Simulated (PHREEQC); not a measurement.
Part of a PHREEQC output (ion-association model, phreeqc.dat) (species under 1e-09 mol/kgw left out):

```
Initial solution 1.

-----------------------------Solution composition------------------------------

	Elements           Molality       Moles

	Br                3.361e-04   3.361e-04
	Ca                3.012e-03   3.012e-03
	Cl                3.365e-02   3.365e-02  Charge balance
	K                 3.344e-03   3.344e-03
	Mg                1.278e-02   1.278e-02
	N(5)              4.039e-05   4.039e-05
	Na                5.338e-02   5.338e-02
	S(6)              2.974e-02   2.974e-02

----------------------------Description of solution----------------------------

                                       pH  =   2.610
                                       pe  =   9.200
    Specific Conductance (µS/cm,  25°C)  = 8371
                        Density (g/cm³)  =   1.00203
                               Volume (L)  =   1.00383
                        Activity of water  =   0.998
                 Ionic strength (mol/kgw)  =   1.066e-01
                       Mass of water (kg)  =   1.000e+00
                 Total alkalinity (eq/kg)  =  -5.191e-03
                       Temperature (°C)  =  25.00
                  Electrical balance (eq)  =  -4.025e-16
 Percent error, 100*(Cat-|An|)/(Cat+|An|)  =  -0.00
                               Iterations  =   9
                                  Total H  = 1.110176e+02
                                  Total O  = 5.562529e+01

----------------------------Distribution of species----------------------------

                                               Log       Log       Log    mole V
   Species          Molality    Activity  Molality  Activity     Gamma  cm³/mol

   H+              2.983e-03   2.455e-03    -2.525    -2.610    -0.085      0.00
   H2O             5.551e+01   9.978e-01     1.744    -0.001     0.000     18.07
Br            3.361e-04
   Br-             3.361e-04   2.515e-04    -3.474    -3.599    -0.126     24.83
Ca            3.012e-03
   Ca+2            2.028e-03   7.784e-04    -2.693    -3.109    -0.416    -17.42
   CaSO4           9.627e-04   9.866e-04    -3.017    -3.006     0.011      7.50
   CaHSO4+         2.047e-05   1.592e-05    -4.689    -4.798    -0.109     (0)
Cl            3.365e-02
   Cl-             3.365e-02   2.565e-02    -1.473    -1.591    -0.118     18.35
K             3.344e-03
   K+              3.189e-03   2.422e-03    -2.496    -2.616    -0.119      9.25
   KSO4-           1.546e-04   1.213e-04    -3.811    -3.916    -0.105     34.38
Mg            1.278e-02
   Mg+2            7.736e-03   3.097e-03    -2.111    -2.509    -0.398    -21.12
   MgSO4           5.048e-03   5.174e-03    -2.297    -2.286     0.011      5.84
N(5)          4.039e-05
   NO3-            4.039e-05   3.022e-05    -4.394    -4.520    -0.126     29.78
Na            5.338e-02
   Na+             5.154e-02   4.028e-02    -1.288    -1.395    -0.107     -1.08
   NaSO4-          1.834e-03   1.439e-03    -2.737    -2.842    -0.105     16.41
S(6)          2.974e-02
   SO4-2           1.953e-02   7.127e-03    -1.709    -2.147    -0.438     15.63
   MgSO4           5.048e-03   5.174e-03    -2.297    -2.286     0.011      5.84
   HSO4-           2.187e-03   1.701e-03    -2.660    -2.769    -0.109     40.55
   NaSO4-          1.834e-03   1.439e-03    -2.737    -2.842    -0.105     16.41
   CaSO4           9.627e-04   9.866e-04    -3.017    -3.006     0.011      7.50
   KSO4-           1.546e-04   1.213e-04    -3.811    -3.916    -0.105     34.38
   CaHSO4+         2.047e-05   1.592e-05    -4.689    -4.798    -0.109     (0)

------------------------------Saturation indices-------------------------------

  Phase               SI** log IAP   log K(298 K,   1 atm)

  Gypsum           -0.68     -5.26   -4.58  CaSO4:2H2O
  H2(g)           -23.67    -26.77   -3.10  H2
  H2O(g)           -1.50     -0.00    1.50  H2O
  Halite           -4.56     -2.99    1.57  NaCl
  O2(g)           -35.95    -38.84   -2.89  O2
  Sylvite          -5.11     -4.21    0.90  KCl

**For a gas, SI = log10(fugacity). Fugacity = pressure * phi / 1 atm.
  For ideal gases, phi = 1.
```

Q: What share of the Ca does its main species hold, and what mean charge does dissolved Ca carry?

A: Ca+2 holds 67 % of the Ca; over all its species the charge per Ca is 1.35.

No solid was allowed to form. Rows of some solids may be left out of the saturation table.
